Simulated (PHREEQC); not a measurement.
Ca(OH)2 is added in steps, without added water, to 1 kg of water holding 0.002 mol CuSO4, 0.00032 mol ZnCl2, 0.068 mol H2SO4 and 0.17 mol NaCl, at 25 °C. Oxygen alone is held at its pressure in air (log pO2 = -0.68). No CO2 enters from the air. Solids allowed: Gypsum, Portlandite, Tenorite, Brochantite, Antlerite, Atacamite, Zincite(c), Zn4(OH)6SO4, Zn5(OH)8Cl2, Halite, Mirabilite, Chalcanthite, Goslarite. Others were left out.

Base run: PHREEQC, ion-association model, wateq4f.dat. Each further column changes one thing. The table gives pH.

| Ca(OH)2 added (mol) | base | ZnCl2 from 0.00032 to 0.00064 mol/kgw | CuSO4 left out | temperature from 25 to 45 °C | no solid may form |
|---|---|---|---|---|---|
| 0 | 1.15 | 1.15 | 1.15 | 1.18 | 1.15 |
| 0.0085 | 1.23 | 1.23 | 1.22 | 1.26 | 1.23 |
| 0.01275 | 1.27 | 1.27 | 1.26 | ? | 1.27 |
| 0.02125 | 1.36 | 1.36 | 1.35 | 1.40 | 1.36 |
| 0.0255 | 1.40 | 1.40 | 1.39 | 1.46 | ? |
| 0.034 | 1.49 | 1.49 | 1.48 | 1.55 | ? |
| 0.03825 | 1.54 | 1.54 | 1.54 | ? | 1.59 |
| 0.04675 | 1.68 | 1.68 | 1.68 | 1.75 | 1.76 |
| 0.051 | 1.77 | 1.77 | 1.77 | 1.84 | 1.87 |
| 0.0595 | 2.07 | 2.07 | 2.06 | ? | 2.19 |
| 0.06375 | 2.36 | 2.36 | 2.36 | 2.44 | ? |
| 0.07225 | 11.39 | 11.31 | 11.69 | 10.82 | 11.30 |
| 0.0765 | 11.89 | 11.86 | 12.01 | 11.32 | ? |
| 0.085 | 12.25 | 12.24 | 12.31 | 11.69 | 12.18 |

Complete the blanks.


- 0.01275, temperature from 25 to 45 °C: 1.30
- 0.0255, no solid may form: 1.41
- 0.034, no solid may form: 1.52
- 0.03825, temperature from 25 to 45 °C: 1.61
- 0.0595, temperature from 25 to 45 °C: 2.14
- 0.06375, no solid may form: 2.51
- 0.0765, no solid may form: 11.81

The database's constant for dissolved Cu(OH)2 is higher than later reviews accept.  Away from 25 °C the constants follow the database's enthalpies or fits; those with neither stay at their 25 °C values. In at least one series the solution becomes supersaturated in solids that the run did not let form, among them Gypsum, Tenorite, Brochantite, Antlerite, Atacamite. Solids allowed in the column 'CuSO4 left out': Gypsum, Portlandite, Zincite(c), Zn4(OH)6SO4, Zn5(OH)8Cl2, Halite, Mirabilite, Goslarite.
